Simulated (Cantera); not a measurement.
## Adiabatic ignition

An adiabatic, constant-pressure homogeneous reactor starts with C2H4 : O2 : N2 = 1 : 7.5 : 28.2 (molar parts), equivalence ratio 0.40, at 1550 K and 5930 Torr.

Cantera simulation using GRI-Mech 3.0 (53 species, 325 reactions); the numbers are that mechanism's predictions, not measurements. GRI-Mech 3.0 was tuned for natural gas; its chemistry of ethylene as a main component is partial and can be far from experiment.

```
t (s)     T (K)   x C2H4   x O2    x NO2      x O    x CH4   x CO2
--------  -----  -------  -----  -------  -------  -------  ------
8.00e-6    2070  8.33e-8  0.135  9.44e-9  0.00862  1.11e-6  0.0121
1.80e-5    2338   <1e-12  0.122  1.74e-7  0.00590   <1e-12  0.0447
4.04e-5    2434   <1e-12  0.121  3.15e-7  0.00199   <1e-12  0.0516
9.09e-5    2450   <1e-12  0.121  4.74e-7  0.00142   <1e-12  0.0528
0.000204   2450   <1e-12  0.121  8.99e-7  0.00140   <1e-12  0.0528
0.000460   2449   <1e-12  0.121  1.84e-6  0.00140   <1e-12  0.0528
0.00103    2447   <1e-12  0.120  3.87e-6  0.00138   <1e-12  0.0528
0.00232    2443   <1e-12  0.119  7.95e-6  0.00134   <1e-12  0.0529
0.00522    2436   <1e-12  0.118  1.50e-5  0.00129   <1e-12  0.0529
0.0117     2428   <1e-12  0.116  2.34e-5  0.00122   <1e-12  0.0530
0.0264     2423   <1e-12  0.114  2.83e-5  0.00118   <1e-12  0.0530
0.0594     2422   <1e-12  0.114  2.90e-5  0.00118   <1e-12  0.0530
0.133      2422   <1e-12  0.114  2.90e-5  0.00118   <1e-12  0.0530
0.300      2422   <1e-12  0.114  2.90e-5  0.00118   <1e-12  0.0530
```
x: mole fraction; the columns are a selection and need not sum to one.

| Property | Result |
|---|---|
| time of steepest temperature rise | 6.83 µs |
| temperature at 0.300 s | 2422 K |
| equilibrium temperature | 2422 K |
| x(C2H4) at 0.300 s | <1e-12 (gas-phase equilibrium <1e-12) |
| x(O2) at 0.300 s | 0.114 (gas-phase equilibrium 0.114) |
| x(NO2) at 0.300 s | 2.90e-5 (gas-phase equilibrium 2.90e-5) |
